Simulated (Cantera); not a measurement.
Input (Python, Cantera) and output of one run.

```python
import numpy as np
import cantera as ct

gas_names = """
    C CH CH2 CH3 CH2OH CH3O CH4 CH3OH CN CO CO2 COOH C2 C2H CHCO,ketyl C2H2,acetylene C2H2,vinylidene
    CH2CO,ketene C2H3,vinyl CH3CN CH3CO,acetyl C2H4 C2H4O,ethylen CH3CHO,ethanal CH3COOH (HCOOH)2 C2H5
    C2H6 CH3OCH3 C2H5OH CCN CNC C2N2 C2O C3 C3H3,propargyl C3H4,allene C3H4,propyne C3H4,cyclo-
    C3H5,allyl C3H6,propylene C3H6,cyclo- C3H6O C3H7,n-propyl C3H7,i-propyl C3H8 C3H8O,1propanol
    C3H8O,2propanol C3O2 C4 C4H2 C4H4,1,3-cyclo- C4H6,butadiene C4H6,2-butyne C4H6,cyclo- C4H8,1-butene
    C4H8,cis2-buten C4H8,tr2-butene C4H8,isobutene C4H8,cyclo- (CH3COOH)2 C4H9,n-butyl C4H9,i-butyl
    C4H9,s-butyl C4H9,t-butyl C4H10,isobutane C4H10,n-butane C4N2 C5 C5H6,1,3cyclo- C5H8,cyclo-
    C5H10,1-pentene C5H10,cyclo- C5H11,pentyl C5H11,t-pentyl C5H12,n-pentane C5H12,i-pentane
    CH3C(CH3)2CH3 C6H2 C6H5,phenyl C6H5O,phenoxy C6H6 C6H5OH,phenol C6H10,cyclo- C6H12,1-hexene
    C6H12,cyclo- C6H13,n-hexyl C7H7,benzyl C7H8 C7H8O,cresol C7H14,1-heptene C7H15,n-heptyl
    C7H16,n-heptane C8H8,styrene C8H10,ethylbenz C8H16,1-octene C8H17,n-octyl C8H18,isooctane
    C8H18,n-octane C9H19,n-nonyl C10H8,naphthale C10H21,n-decyl C12H9,o-bipheny C12H10,bipheny H HCN HCO
    HCCN HNC HNCO HNO HNO2 HNO3 HO2 H2 HCHO,formaldehy HCOOH H2O H2O2 N NCO NH NH2 NH3 NH2OH NO NO2 NO3
    N2 N2H2 N2H4 N2O O OH O2 O3 Pb PbO Pb2
""".split()
cond_names = """
    C(gr) C6H6(L) C7H8(L) C8H18(L),n-octa H2O(s) H2O(L) Pb(cr) Pb(L) PbO(rd) PbO(yw) PbO(L) PbO2(s)
    Pb3O4(s)
""".split()


def load(file, names, dense=False):
    # The tables refer to 1 bar. Condensed volumes are neglected.
    table = {s.name: s for s in ct.Species.list_from_file(file)}
    out = []
    for n in names:
        d = dict(table[n].input_data)
        d["thermo"] = dict(d["thermo"], **{"reference-pressure": 1e5})
        if dense:
            d["equation-of-state"] = {"model": "constant-volume", "density": "1e6 g/cm^3"}
        out.append(ct.Species.from_dict(d))
    return out


gas = ct.Solution(thermo="ideal-gas", species=load("nasa_gas.yaml", gas_names))
cond = {s.name: ct.Solution(thermo="fixed-stoichiometry", species=[s], name=s.name)
        for s in load("nasa_condensed.yaml", cond_names, dense=True)}
atoms = {
    'Pb': {'Pb': 1},
    'NH3': {'N': 1, 'H': 3},
    'CO': {'C': 1, 'O': 1},
}
top_T = {'C(gr)': 4500, 'Pb3O4(s)': 820}  # K; cautious upper limits of use, not melting points


def equilibrate(T, P, feed):
    n = {}
    for name, mol in feed.items():
        for a, k in atoms[name].items():
            n[a] = n.get(a, 0.0) + k * mol
    gas.TPX = T, P, n
    mass = sum(n.values()) * gas.mean_molecular_weight
    gas.equilibrate("TP")
    valid = [c for c in cond.values() if c.min_temp <= T <= top_T.get(c.name, c.max_temp)]
    mix = ct.Mixture([(gas, mass / gas.mean_molecular_weight)] + [(c, 0.0) for c in valid])
    mix.T, mix.P = T, P
    mix.equilibrate("TP", solver="vcs", rtol=1e-11, max_steps=5000)
    return mix


results = []
feed = {'Pb': 1, 'NH3': 0.31, 'CO': 62}  # mol
P = 13332.2  # Pa
for T in [1423, 1473, 1523, 1573, 1623, 1673, 1723]:
    mix = equilibrate(T, P, feed)
    results.append((T, P, feed, dict(zip(mix.species_names, mix.species_moles))))
    x = sorted(zip(gas.X, gas.species_names), reverse=True)
    print(f"T = {T:g} K  P = {P:g} Pa  gas = {mix.phase_moles(0):.4g} mol")
    print("   x: " + "  ".join(f"{s} {v:.3e}" for v, s in x if v > 1e-05))
    print("   condensed (mol): " + ("  ".join(f"{mix.phase(i).name} {mix.phase_moles(i):.4g}"
          for i in range(1, mix.n_phases) if mix.phase_moles(i) > 1e-12) or "none"))
```

It prints:

```
T = 1423 K  P = 13332.2 Pa  gas = 63.61 mol
   x: CO 9.744e-01  Pb 1.572e-02  H2 7.305e-03  N2 2.435e-03  CO2 1.724e-04
   condensed (mol): C(gr) 0.01099
T = 1473 K  P = 13332.2 Pa  gas = 63.61 mol
   x: CO 9.744e-01  Pb 1.572e-02  H2 7.304e-03  N2 2.435e-03  CO2 1.071e-04
   condensed (mol): C(gr) 0.006697
T = 1523 K  P = 13332.2 Pa  gas = 63.62 mol
   x: CO 9.745e-01  Pb 1.572e-02  H2 7.303e-03  N2 2.434e-03  CO2 6.880e-05
   condensed (mol): C(gr) 0.004114
T = 1573 K  P = 13332.2 Pa  gas = 63.62 mol
   x: CO 9.745e-01  Pb 1.572e-02  H2 7.300e-03  N2 2.433e-03  CO2 4.551e-05
   condensed (mol): C(gr) 0.002465
T = 1623 K  P = 13332.2 Pa  gas = 63.62 mol
   x: CO 9.745e-01  Pb 1.572e-02  H2 7.295e-03  N2 2.431e-03  CO2 3.092e-05  H 1.617e-05
   condensed (mol): C(gr) 0.001334
T = 1673 K  P = 13332.2 Pa  gas = 63.62 mol
   x: CO 9.745e-01  Pb 1.572e-02  H2 7.288e-03  N2 2.430e-03  H 2.663e-05  CO2 2.153e-05  HCN 1.326e-05
   condensed (mol): C(gr) 0.0004829
T = 1723 K  P = 13332.2 Pa  gas = 63.62 mol
   x: CO 9.745e-01  Pb 1.572e-02  H2 7.279e-03  N2 2.428e-03  H 4.261e-05  CO2 1.693e-05  HCN 1.579e-05
   condensed (mol): none
```

Method: chemical equilibrium by Gibbs-energy minimisation in Cantera with the NASA 1993 tables (ideal gas, pure condensed phases).
